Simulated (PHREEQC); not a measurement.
PHREEQC input (ion-association model, phreeqc.dat):

```
SOLUTION 1
  temp 25
  units mmol/kgw
  pH 7 charge
  N(5) 14.6
  Cu(2) 7.3
  Cl 0.37
  B 0.26
END
```

Output:

```
Initial solution 1.

-----------------------------Solution composition------------------------------

	Elements           Molality       Moles

	B                 2.600e-04   2.600e-04
	Cl                3.700e-04   3.700e-04
	Cu(2)             7.300e-03   7.300e-03
	N(5)              1.460e-02   1.460e-02

----------------------------Description of solution----------------------------

                                       pH  =   3.484      Charge balance
                                       pe  =   4.000
    Specific Conductance (µS/cm,  25°C)  = 1743
                        Density (g/cm³)  =   0.99818
                               Volume (L)  =   1.00322
                        Activity of water  =   1.000
                 Ionic strength (mol/kgw)  =   2.226e-02
                       Mass of water (kg)  =   1.000e+00
                 Total alkalinity (eq/kg)  =  -3.700e-04
                       Temperature (°C)  =  25.00
                  Electrical balance (eq)  =   8.161e-13
 Percent error, 100*(Cat-|An|)/(Cat+|An|)  =   0.00
                               Iterations  =  11
                                  Total H  = 1.110136e+02
                                  Total O  = 5.555080e+01

----------------------------Distribution of species----------------------------

                                               Log       Log       Log    mole V
   Species          Molality    Activity  Molality  Activity     Gamma  cm³/mol

   H+              3.702e-04   3.278e-04    -3.432    -3.484    -0.053      0.00
   OH-             3.584e-11   3.087e-11   -10.446   -10.511    -0.065     -3.97
   H2O             5.551e+01   9.996e-01     1.744    -0.000     0.000     18.07
B             2.600e-04
   H3BO3           2.600e-04   2.613e-04    -3.585    -3.583     0.002     39.23
   H2BO3-          5.302e-10   4.588e-10    -9.276    -9.338    -0.063     (0)
Cl            3.700e-04
   Cl-             3.658e-04   3.155e-04    -3.437    -3.501    -0.064     18.18
   CuCl+           4.174e-06   3.605e-06    -5.379    -5.443    -0.064      0.75
   CuCl2           6.077e-10   6.109e-10    -9.216    -9.214     0.002     31.02
   CuCl3-          7.918e-16   6.839e-16   -15.101   -15.165    -0.064     (0)
   CuCl4-2         1.899e-21   1.082e-21   -20.721   -20.966    -0.244     (0)
Cu(2)         7.300e-03
   Cu+2            7.296e-03   4.245e-03    -2.137    -2.372    -0.235    -26.28
   CuCl+           4.174e-06   3.605e-06    -5.379    -5.443    -0.064      0.75
   CuOH+           1.499e-07   1.294e-07    -6.824    -6.888    -0.064     (0)
   Cu2(OH)2+2      1.307e-08   7.332e-09    -7.884    -8.135    -0.251     (0)
   Cu(OH)2         8.205e-10   8.247e-10    -9.086    -9.084     0.002     (0)
   CuCl2           6.077e-10   6.109e-10    -9.216    -9.214     0.002     31.02
   CuCl3-          7.918e-16   6.839e-16   -15.101   -15.165    -0.064     (0)
   Cu(OH)3-        1.751e-19   1.515e-19   -18.757   -18.819    -0.063     (0)
   CuCl4-2         1.899e-21   1.082e-21   -20.721   -20.966    -0.244     (0)
   Cu(OH)4-2       1.644e-28   9.220e-29   -27.784   -28.035    -0.251     (0)
H(0)          1.514e-18
   H2              7.568e-19   7.607e-19   -18.121   -18.119     0.002     28.61
N(5)          1.460e-02
   NO3-            1.460e-02   1.253e-02    -1.836    -1.902    -0.066     29.60
O(0)          0.000e+00
   O2              0.000e+00   0.000e+00   -56.145   -56.143     0.002     30.40

------------------------------Saturation indices-------------------------------

  Phase               SI** log IAP   log K(298 K,   1 atm)

  H2(g)           -15.02    -18.12   -3.10  H2
  H2O(g)           -1.50     -0.00    1.50  H2O
  O2(g)           -53.25    -56.14   -2.89  O2

**For a gas, SI = log10(fugacity). Fugacity = pressure * phi / 1 atm.
  For ideal gases, phi = 1.
```

No solid was allowed to form. Complexes and solids missing from the database can't appear. Rows of some solids may be left out of the saturation table. The pe isn't typed and stays at its default of 4, so the indices of metals, sulfur and redox gases mean little.
